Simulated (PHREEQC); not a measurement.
PHREEQC input (ion-association model, wateq4f.dat):

```
SOLUTION 1
  temp 65
  units mol/kgw
  pH 7 charge
  F 0.09012
  Ag 0.09
END
```

Output:

```
Initial solution 1.

-----------------------------Solution composition------------------------------

	Elements           Molality       Moles

	Ag                9.000e-02   9.000e-02
	F                 9.012e-02   9.012e-02

----------------------------Description of solution----------------------------

                                       pH  =   6.371      Charge balance
                                       pe  =   4.000
                        Activity of water  =   0.997
                 Ionic strength (mol/kgw)  =   8.462e-02
                       Mass of water (kg)  =   1.000e+00
                 Total alkalinity (eq/kg)  =  -1.200e-04
                       Temperature (°C)  =  65.00
                  Electrical balance (eq)  =  -1.999e-13
 Percent error, 100*(Cat-|An|)/(Cat+|An|)  =  -0.00
                               Iterations  =   5
                                  Total H  = 1.110126e+02
                                  Total O  = 5.550622e+01

----------------------------Distribution of species----------------------------

                                               Log       Log       Log    mole V
   Species          Molality    Activity  Molality  Activity     Gamma  cm³/mol

   H+              5.180e-07   4.254e-07    -6.286    -6.371    -0.085      0.00
   OH-             3.715e-07   2.821e-07    -6.430    -6.550    -0.120     (0)
   H2O             5.551e+01   9.970e-01     1.744    -0.001     0.000     18.37
Ag            9.000e-02
   Ag+             8.462e-02   6.563e-02    -1.073    -1.183    -0.110     (0)
   AgF             5.381e-03   5.487e-03    -2.269    -2.261     0.008     (0)
   AgOH            1.508e-07   1.538e-07    -6.821    -6.813     0.008     (0)
   Ag(OH)2-        4.647e-13   3.605e-13   -12.333   -12.443    -0.110     (0)
F             9.012e-02
   F-              8.459e-02   6.421e-02    -1.073    -1.192    -0.120     (0)
   AgF             5.381e-03   5.487e-03    -2.269    -2.261     0.008     (0)
   HF              8.702e-05   8.873e-05    -4.060    -4.052     0.008     (0)
   HF2-            3.298e-05   2.504e-05    -4.482    -4.601    -0.120     (0)
   H2F2            4.290e-09   4.374e-09    -8.368    -8.359     0.008     (0)
H(0)          1.769e-24
   H2              8.845e-25   9.019e-25   -24.053   -24.045     0.008     (0)
O(0)          2.408e-33
   O2              1.204e-33   1.228e-33   -32.919   -32.911     0.008     (0)

------------------------------Saturation indices-------------------------------

  Phase               SI** log IAP   log K(338 K,   1 atm)

  Ag2O             -1.30     10.38   11.68  Ag2O
  AgF:4H2O         -3.30     -2.38    0.92  AgF:4H2O
  AgMetal           6.14     -5.18  -11.32  Ag
  H2(g)           -20.74    -24.04   -3.30  H2
  H2O(g)           -0.60     -0.00    0.60  H2O
  O2(g)           -29.83    -32.91   -3.08  O2

**For a gas, SI = log10(fugacity). Fugacity = pressure * phi / 1 atm.
  For ideal gases, phi = 1.
```

Precipitation was switched off in this run. Away from 25 °C the constants follow the database's enthalpies or fits; those with neither stay at their 25 °C values. Rows of some solids may be left out of the saturation table. The pe isn't typed and stays at its default of 4, so the indices of metals, sulfur and redox gases mean little. Solids whose constants lack an enthalpy keep their 25 °C log K in the table.
